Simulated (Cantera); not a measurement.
A closed system holds: 1 mol AlN, 0.011 mol N₂, at 0.460 bar.

Method: chemical equilibrium by Gibbs-energy minimisation in Cantera with the NASA 1993 tables (ideal gas, pure condensed phases). Candidate condensed phases: Al, AlN; 5 gas species. Rates play no part.

x: gas mole fraction; n: condensed amount in mol.

| T (K) | x N₂ | x Al | x Al₂ | x N | n AlN(s) |
|---|---|---|---|---|---|
| 1623 | 1.00 | 9.47e-9 | <1e-12 | 1.64e-12 | 1.00 |
| 1773 | 1.000 | ___ | <1e-12 | ___ | 1.00 |
| 1923 | 1.000 | 1.44e-5 | 4.41e-11 | 4.19e-10 | 1.00 |
| 2073 | 1.000 | 0.000250 | 6.07e-9 | 3.68e-9 | 1.000 |
| 2223 | 0.997 | 0.00294 | 4.25e-7 | 2.41e-8 | 1.000 |
| 2373 | 0.975 | 0.0254 | 1.75e-5 | 1.23e-7 | 1.000 |
| 2523 | 0.817 | 0.182 | 0.000535 | 4.81e-7 | 0.997 |
| 2673 | 0.340 | 0.656 | ___ | ___ | 0 |
| 2823 | 0.339 | 0.658 | 0.00289 | 3.56e-6 | 0 |
| 2973 | 0.339 | 0.659 | 0.00200 | 1.00e-5 | 0 |

Complete the blanks.


- 2673, x Al₂: 0.00436
- 2673, x N: 1.12e-6
- 1773, x Al: 5.06e-7
- 1773, x N: 3.31e-11
